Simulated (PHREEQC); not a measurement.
NaOH is added in steps, without added water, to 1 kg of water holding 1.3 mmol/kgw H2SO4, 0.0012 mmol/kgw H4SiO4 and 4.8 mmol/kgw KH2PO4, at 25 °C. Oxygen alone is held at its pressure in air (log pO2 = -0.68). The system is closed to CO2. Nothing may precipitate in this run.

Base run: PHREEQC, ion-association model, wateq4f.dat. Each further column changes one thing. The table gives pH.

| NaOH added (mol) | base | H2SO4 from 0.0013 to 0.00065 mol/kgw | diluted 5-fold with water | H2SO4 from 0.0013 to 0.00143 mol/kgw | solids may form |
|---|---|---|---|---|---|
| 0 | 2.82 | 3.12 | 3.36 | 2.78 | 2.82 |
| 0.0007833 | 2.98 | 3.53 | 6.72 | 2.92 | 2.98 |
| 0.001567 | 3.23 | 5.86 | 9.89 | 3.14 | 3.23 |
| 0.00235 | 3.86 | 6.53 | 10.88 | 3.55 | 3.86 |
| 0.002742 | 5.58 | 6.71 | 11.04 | 4.17 | 5.58 |
| 0.003525 | 6.45 | 7.00 | 11.25 | 6.28 | 6.45 |
| 0.004308 | 6.80 | 7.28 | 11.39 | 6.70 | 6.80 |
| 0.005092 | 7.08 | 7.62 | 11.50 | 6.99 | 7.08 |
| 0.005875 | 7.38 | 8.34 | 11.58 | 7.27 | 7.38 |
| 0.006658 | 7.78 | 10.56 | 11.65 | 7.62 | 7.78 |
| 0.00705 | 8.14 | 10.79 | 11.68 | 7.87 | 8.14 |
| 0.007833 | 10.45 | 11.06 | 11.74 | 10.06 | 10.45 |
| 0.008617 | 10.90 | 11.22 | 11.79 | 10.79 | 10.90 |
| 0.0094 | 11.11 | 11.34 | 11.83 | 11.05 | 11.11 |

H3PO4, which wateq4f.dat lacks, is added to it with the constant of phreeqc.dat. Solids allowed in the column 'solids may form': SiO2(a), Mirabilite.
